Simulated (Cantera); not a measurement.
A perfectly stirred reactor is fed with C2H6 : O2 : N2 = 1 : 6.14 : 20.3 (molar parts), at 16.8 atm; it is adiabatic with a 300 K inlet, and is followed from long to short residence time, starting on the burning branch (τ in s: 0.13, 0.044, 0.015, 0.0054, 0.0019, 0.00066, 0.00023, 8.1e-05, 2.8e-05, 9.9e-06, 3.5e-06).

Detailed kinetics in Cantera: GRI-Mech 3.0 (53 species, 325 reactions). The pressure lies above the range GRI-Mech 3.0 was tuned for (to about 10 atm).

Predict: blow-out, bracketed by the residence times tried; x(C2H6) at τ = 0.130 s; x(O2) at τ = 0.130 s; x(O) at τ = 0.130 s; x(H2O2) at τ = 0.130 s; x(C2H6) at τ = 0.660 ms; x(O2) at τ = 0.660 ms; x(O) at τ = 0.660 ms; x(H2O2) at τ = 0.660 ms; x(C2H) at τ = 0.660 ms.


```
Quantity                                                                       Result
------------------------------------------------  -----------------------------------
blow-out, bracketed by the residence times tried  burning at 0.230 ms, out at 81.0 µs
x(C2H6) at τ = 0.130 s                                                        3.93e-7
x(O2) at τ = 0.130 s                                                           0.0945
x(O) at τ = 0.130 s                                                           7.68e-6
x(H2O2) at τ = 0.130 s                                                        1.24e-7
x(C2H6) at τ = 0.660 ms                                                       2.99e-5
x(O2) at τ = 0.660 ms                                                          0.0964
x(O) at τ = 0.660 ms                                                          8.04e-5
x(H2O2) at τ = 0.660 ms                                                       9.83e-7
x(C2H) at τ = 0.660 ms                                                        8.22e-9
```
